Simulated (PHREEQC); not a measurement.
Predominance of Cu at 25 °C: total Cu 2e-05 mol/kgw, in an inert sodium salt; pH is set by adding NaOH or an inert acid, and the ionic strength runs from 0.0011 to 0.14 mol/kgw over the map. No CO2 enters from the air. The second axis is pe, inside the stability field of water, with full redox equilibrium. Solids allowed: Tenorite, CuMetal, Cuprite. Others were left out.  Each point names the form that holds most of the Cu.

Computed with PHREEQC (ion-association model, wateq4f.dat).

Problem. At pe = 3.5, how does the predominant form change with pH (grid from 1 to 13, step 1)?

Solution. Cu+2 at pH 1 to 5; Cuprite (solid) at pH 6 to 7; Tenorite (solid) at pH 8 to 13.

Phases and species missing from the database can't appear, and slow reactions may keep a real system off this map.
